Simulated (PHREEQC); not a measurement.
Dissolve 0.24 mol K2HPO4, 0.027 mol KOH and 0.037 mol NaCl per kg of water at 20 °C. Closed to the air; pH follows from the charge balance.

Computed with PHREEQC (ion-association model, phreeqc.dat).

### Question
Give the saturation index SI = log(IAP/K) of Halite (NaCl), Sylvite (KCl), before anything precipitates. Which could form?

### Answer
Halite -4.80; Sylvite -3.04. All of them are undersaturated. (pH 10.43.)

Caution: at this ionic strength the ion-association model is outside its range; a Pitzer model would be the better tool where its parameters exist.

A positive SI says that a solid can form, not how fast.
